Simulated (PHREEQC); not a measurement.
PHREEQC input (ion-association model, phreeqc.dat):

```
SOLUTION 1
  temp 45
  units mol/kgw
  pH 7 charge
  S(6) 0.1006
  Fe(2) 0.034
  Mn(2) 0.0006
END
```

Output (species under 1e-10 mol/kgw left out):

```
Initial solution 1.

-----------------------------Solution composition------------------------------

	Elements           Molality       Moles

	Fe(2)             3.400e-02   3.400e-02
	Mn(2)             6.000e-04   6.000e-04
	S(6)              1.006e-01   1.006e-01

----------------------------Description of solution----------------------------

                                       pH  =   1.304      Charge balance
                                       pe  =   4.000
    Specific Conductance (µS/cm,  45°C)  = 35003
                        Density (g/cm³)  =   0.99915
                               Volume (L)  =   1.01259
                        Activity of water  =   0.997
                 Ionic strength (mol/kgw)  =   1.445e-01
                       Mass of water (kg)  =   1.000e+00
                 Total alkalinity (eq/kg)  =  -1.320e-01
                       Temperature (°C)  =  45.00
                  Electrical balance (eq)  =   3.870e-12
 Percent error, 100*(Cat-|An|)/(Cat+|An|)  =   0.00
                               Iterations  =   9
                                  Total H  = 1.111444e+02
                                  Total O  = 5.590862e+01

----------------------------Distribution of species----------------------------

                                               Log       Log       Log    mole V
   Species          Molality    Activity  Molality  Activity     Gamma  cm³/mol

   H+              6.175e-02   4.971e-02    -1.209    -1.304    -0.094      0.00
   H2O             5.551e+01   9.969e-01     1.744    -0.001     0.000     18.19
Fe(2)         3.400e-02
   Fe+2            1.879e-02   6.546e-03    -1.726    -2.184    -0.458    -20.32
   FeSO4           1.008e-02   1.042e-02    -1.997    -1.982     0.014      2.69
   FeHSO4+         5.125e-03   3.863e-03    -2.290    -2.413    -0.123     (0)
   FeOH+           2.238e-10   1.684e-10    -9.650    -9.774    -0.123     (0)
Mn(2)         6.000e-04
   Mn+2            3.885e-04   1.353e-04    -3.411    -3.869    -0.458    -17.75
   MnSO4           2.115e-04   2.186e-04    -3.675    -3.660     0.014     15.67
S(6)          1.006e-01
   HSO4-           6.512e-02   4.908e-02    -1.186    -1.309    -0.123     41.53
   SO4-2           2.006e-02   6.355e-03    -1.698    -2.197    -0.499     17.55
   FeSO4           1.008e-02   1.042e-02    -1.997    -1.982     0.014      2.69
   FeHSO4+         5.125e-03   3.863e-03    -2.290    -2.413    -0.123     (0)
   MnSO4           2.115e-04   2.186e-04    -3.675    -3.660     0.014     15.67

------------------------------Saturation indices-------------------------------

  Phase               SI** log IAP   log K(318 K,   1 atm)

  H2(g)           -10.71    -13.84   -3.13  H2
  H2O(g)           -1.03     -0.00    1.03  H2O
  Hausmannite     -49.58      6.82   56.39  Mn3O4
  Manganite       -21.30      4.04   25.34  MnOOH
  Melanterite      -2.39     -4.39   -2.00  FeSO4:7H2O
  O2(g)           -55.65    -58.66   -3.01  O2
  Pyrochroite     -16.46     -1.26   15.20  Mn(OH)2
  Pyrolusite      -29.04      9.34   38.38  MnO2:H2O

**For a gas, SI = log10(fugacity). Fugacity = pressure * phi / 1 atm.
  For ideal gases, phi = 1.
```

No solid was allowed to form. Species that the database lacks are ignored. At this temperature some constants are extrapolated from 25 °C, and those without enthalpy data are left unchanged. Rows of some solids may be left out of the saturation table. The pe isn't typed and stays at its default of 4, so the indices of metals, sulfur and redox gases mean little. The printed conductance leaves out ions that have no diffusion coefficient in the database. Solids whose constants lack an enthalpy keep their 25 °C log K in the table.
